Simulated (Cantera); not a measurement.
Gas-phase reforming

An isothermal, constant-pressure homogeneous reactor starts with 89.3 % CH4, 10.7 % CO2, at 1875 K and 14300 Torr.

Computed with Cantera and GRI-Mech 3.0 (53 species, 325 reactions). GRI-Mech 3.0 stops at C3 and has no aromatics, soot or wall deposition, so with more carbon than oxygen in the feed, carbon stays in small species such as C2H2 where larger ones or solid carbon would form. The pressure lies above the range GRI-Mech 3.0 was tuned for (to about 10 atm).

| t (s) | x CH4 | x CO2 | x C2H2 | x OH | x C2H | x CH2O | x H2O2 |
|---|---|---|---|---|---|---|---|
| 0.000200 | 0.324 | 0.0604 | 0.129 | 3.55e-7 | 3.01e-7 | 2.76e-6 | <1e-12 |
| 0.000486 | 0.198 | 0.0331 | 0.163 | 6.06e-7 | 3.80e-7 | 1.67e-6 | <1e-12 |
| 0.00118 | 0.129 | 0.00855 | 0.178 | 8.37e-7 | 4.26e-7 | 1.23e-6 | <1e-12 |
| 0.00287 | 0.114 | 0.00179 | 0.176 | 7.89e-7 | 4.25e-7 | 1.06e-6 | <1e-12 |
| 0.00697 | 0.114 | 0.00135 | 0.167 | 5.53e-7 | 3.98e-7 | 8.88e-7 | <1e-12 |
| 0.0169 | 0.113 | 0.000749 | 0.154 | 2.56e-7 | 3.63e-7 | 7.05e-7 | <1e-12 |
| 0.0412 | 0.113 | 0.000158 | 0.145 | 4.87e-8 | 3.39e-7 | 5.94e-7 | <1e-12 |
| 0.100 | 0.113 | 3.97e-6 | 0.143 | 1.20e-9 | 3.33e-7 | 5.70e-7 | <1e-12 |
| 0.243 | 0.113 | 4.85e-7 | 0.143 | 1.49e-10 | 3.33e-7 | 5.70e-7 | <1e-12 |
| 0.590 | 0.113 | 4.85e-7 | 0.143 | 1.49e-10 | 3.33e-7 | 5.70e-7 | <1e-12 |
| 1.43 | 0.113 | 4.85e-7 | 0.143 | 1.49e-10 | 3.33e-7 | 5.70e-7 | <1e-12 |
| 3.49 | 0.113 | 4.85e-7 | 0.143 | 1.49e-10 | 3.33e-7 | 5.70e-7 | <1e-12 |
| 8.47 | 0.113 | 4.85e-7 | 0.143 | 1.49e-10 | 3.33e-7 | 5.70e-7 | <1e-12 |
| 20.6 | 0.113 | 4.85e-7 | 0.143 | 1.49e-10 | 3.33e-7 | 5.70e-7 | <1e-12 |
| 50.0 | 0.113 | 4.85e-7 | 0.143 | 1.49e-10 | 3.33e-7 | 5.70e-7 | <1e-12 |
x: mole fraction; the columns are a selection and need not sum to one.

Equilibrium at this temperature and pressure: CH4 0.113, CO2 4.91e-7, C2H2 0.143, OH 1.51e-10, C2H 3.33e-7, CH2O 5.70e-7, H2O2 <1e-12 (gas phase only).
